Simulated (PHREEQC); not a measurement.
Predominance of Cd at 25 °C: total Cd 0.0003 mol/kgw, in an inert sodium salt; pH is set by adding NaOH or an inert acid, and the ionic strength runs from 0.0025 to 0.40 mol/kgw over the map. No CO2 enters from the air. The second axis is log10 of total C(4) in mol/kgw; Cd is present as Cd, under 0.21 atm of O2. Only these solids could form: Cd(OH)2, Otavite.  Each point names the form that holds most of the Cd.

Equilibrium calculation in PHREEQC: ion-association model, wateq4f.dat.

Q: At log total C(4) = -4.5, how does the predominant form change with pH (grid from 2 to 12, step 0.62)?

A: Cd+2 at pH 2 to 8.25; Cd(OH)2 (solid) at pH 8.88 to 12.

Q: At log total C(4) = -5, how does the predominant form change with pH (grid from 2 to 12, step 0.62)?

A: Cd+2 at pH 2 to 8.25; Cd(OH)2 (solid) at pH 8.88 to 12.

Phases and species missing from the database can't appear, and slow reactions may keep a real system off this map.
